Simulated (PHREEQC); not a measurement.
Make-up at 40 °C: 0.0036 mol CuCl2, 0.0036 mol NaOH and 3.1e-05 mol HNO3 per kg of water. Closed to the air; pH follows from the charge balance.

Equilibrium calculation in PHREEQC: ion-association model, wateq4f.dat.

Q: Give the saturation index SI = log(IAP/K) of Atacamite (Cu2(OH)3Cl), Cu(OH)2 (Cu(OH)2), Cu2(OH)3NO3 (Cu2(OH)3NO3), Tenorite (CuO), before anything precipitates. Which could form?

A: Atacamite +4.75; Cu(OH)2 +2.16; Cu2(OH)3NO3 +0.44; Tenorite +3.18. Supersaturated: Atacamite, Cu(OH)2, Cu2(OH)3NO3, Tenorite. (pH 6.91.)

Constants without temperature data keep their 25 °C values here. The database's constant for dissolved Cu(OH)2 is higher than later reviews accept.
